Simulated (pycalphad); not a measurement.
Computed with pycalphad from the COST 507 light-alloy database (1999), at 1 atm. These are 1990s assessments: newer ones move some temperatures and phases. Amounts are mole fractions of atoms.

Give the equilibrium state of Hf-0.01335B (wt.%) at 1375 K.


```
T = 1375.00 K, P = 101325 Pa, N = 1 mol of atoms
G = -88418 J/mol, H = 31811 J/mol, S = 87.44 J/(mol K)  (SER reference)
chemical potentials (J/mol): Hf -88216, B -180128
phase             fraction      x(Hf)       x(B)
HCP_A3              0.9995     0.9981     0.0019
BM                  0.0005     0.5000     0.5000
```

Give the equilibrium state of Hf-0.01335B (wt.%) at 2500 K.

liquid, fraction 0.648, with 0.02 B wt.%; bcc, fraction 0.352, with <0.01 B wt.%.

Database names, with the compositions (at.%) that they take in these runs: BM: Hf 50 B 50. HCP_A3 is hcp.
